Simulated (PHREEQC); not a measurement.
Part of a PHREEQC output (ion-association model, phreeqc.dat) (species under 1e-09 mol/kgw left out):

```
Initial solution 1.

-----------------------------Solution composition------------------------------

	Elements           Molality       Moles

	F                 1.600e-01   1.600e-01
	N(-3)             1.200e-01   1.200e-01
	Na                1.060e-01   1.060e-01
	S(6)              5.300e-02   5.300e-02

----------------------------Description of solution----------------------------

                                       pH  =   3.571      Charge balance
                                       pe  =   4.000
    Specific Conductance (µS/cm,  25°C)  = 18162
                        Density (g/cm³)  =   1.00620
                               Volume (L)  =   1.00653
                        Activity of water  =   0.993
                 Ionic strength (mol/kgw)  =   2.422e-01
                       Mass of water (kg)  =   1.000e+00
                 Total alkalinity (eq/kg)  =  -4.000e-02
                       Temperature (°C)  =  25.00
                  Electrical balance (eq)  =  -1.943e-16
 Percent error, 100*(Cat-|An|)/(Cat+|An|)  =  -0.00
                               Iterations  =   8
                                  Total H  = 1.115324e+02
                                  Total O  = 5.571822e+01

----------------------------Distribution of species----------------------------

                                               Log       Log       Log    mole V
   Species          Molality    Activity  Molality  Activity     Gamma  cm³/mol

   H+              3.395e-04   2.683e-04    -3.469    -3.571    -0.102      0.00
   H2O             5.551e+01   9.931e-01     1.744    -0.003     0.000     18.07
F             1.600e-01
   F-              1.065e-01   7.360e-02    -0.973    -1.133    -0.160     -0.88
   HF              2.801e-02   2.961e-02    -1.553    -1.529     0.024     12.50
   HF2-            1.131e-02   8.363e-03    -1.946    -2.078    -0.131     22.50
   NaF             2.909e-03   3.076e-03    -2.536    -2.512     0.024      7.26
N(-3)         1.200e-01
   NH4+            1.079e-01   7.148e-02    -0.967    -1.146    -0.179     18.27
   NH4SO4-         1.212e-02   8.958e-03    -1.917    -2.048    -0.131     38.63
   NH3             1.436e-07   1.518e-07    -6.843    -6.819     0.024     24.42
Na            1.060e-01
   Na+             9.827e-02   7.262e-02    -1.008    -1.139    -0.131     -0.88
   NaSO4-          4.820e-03   3.540e-03    -2.317    -2.451    -0.134     17.99
   NaF             2.909e-03   3.076e-03    -2.536    -2.512     0.024      7.26
S(6)          5.300e-02
   SO4-2           3.572e-02   9.728e-03    -1.447    -2.012    -0.565     16.25
   NH4SO4-         1.212e-02   8.958e-03    -1.917    -2.048    -0.131     38.63
   NaSO4-          4.820e-03   3.540e-03    -2.317    -2.451    -0.134     17.99
   HSO4-           3.432e-04   2.537e-04    -3.464    -3.596    -0.131     40.69

------------------------------Saturation indices-------------------------------

  Phase               SI** log IAP   log K(298 K,   1 atm)

  H2(g)           -15.19    -18.29   -3.10  H2
  H2O(g)           -1.51     -0.00    1.50  H2O
  NH3(g)           -8.61     -6.82    1.80  NH3
  O2(g)           -52.91    -55.80   -2.89  O2

**For a gas, SI = log10(fugacity). Fugacity = pressure * phi / 1 atm.
  For ideal gases, phi = 1.
```

Question: What share of the N does its main species hold, and what mean charge does dissolved N carry?

Answer: NH4+ holds 90 % of the N; over all its species the charge per N is 0.80.

This is a speciation only: nothing precipitates in the calculation. Complexes and solids missing from the database can't appear. Rows of some solids may be left out of the saturation table. The pe isn't typed and stays at its default of 4, so the indices of metals, sulfur and redox gases mean little. The printed conductance leaves out ions that have no diffusion coefficient in the database.
